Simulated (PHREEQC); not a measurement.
0.029 mol of Pyrite (FeS2) reacts with 1 kg of water holding 0.94 mmol/kgw H2SO4 at 25 °C by the database's rate law, with log area 1.1 (m² per mol), exponents 0.67, 0.5 (O2) and -0.11 (H+). O2 is buffered at 0.21 atm. No CO2 enters from the air. Precipitation was switched off in this run.

Base run: PHREEQC, ion-association model, phreeqc.dat. Each further column changes one thing. The table gives dissolved Fe (mol/kgw).

```tsv
time (s)	base	surface area ten times larger
10000	7.74e-7	7.74e-6
15800	1.22e-6	1.22e-5
25100	1.94e-6	1.94e-5
63100	4.88e-6	4.87e-5
100000	7.74e-6	7.71e-5
158000	1.22e-5	0.000122
398000	3.08e-5	0.000304
631000	4.87e-5	0.000479
1000000	7.71e-5	0.000751
1580000	0.000122	0.00117
2510000	0.000193	0.00182
6310000	0.000479	0.00430
1.00e7	0.000751	0.00648
```

In at least one series the solution becomes supersaturated in solids that the run did not let form, among them Goethite.
